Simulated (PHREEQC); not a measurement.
**Buffer**

Make-up at 25 °C: 0.2 mol NH4Cl, 0.00087 mol Na2CO3, 0.023 mol KCl and 0.059 mol NaHCO3 per kg of water. Closed to the air; pH follows from the charge balance.

Computed with PHREEQC (ion-association model, phreeqc.dat).

**Question.** Give the saturation index SI = log(IAP/K) of Halite (NaCl), Sylvite (KCl), before anything precipitates. Which could form?

**Answer.** Halite -3.74; Sylvite -3.51. All of them are undersaturated. (pH 7.60.)

Carbamate, which ammonia and carbonate form, is missing from the database.
